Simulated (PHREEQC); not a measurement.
Dissolve 0.0013 mol NaHCO3, 0.0008 mol K2HPO4 and 0.00056 mol KCl per kg of water at 25 °C. Closed to the air; pH follows from the charge balance.

The numbers come from PHREEQC with the ion-association model, wateq4f.dat.

The ionic strength comes out as 0.00425 mol/kgw. What activity coefficients do KHPO4-, Na+, HPO4-2, Cl-, H2PO4- get?

KHPO4- 0.93, Na+ 0.93, HPO4-2 0.76, Cl- 0.93, H2PO4- 0.93.

Precipitation was switched off in this run. Complexes and solids missing from the database can't appear. H3PO4, which wateq4f.dat lacks, is added to it with the constant of phreeqc.dat.
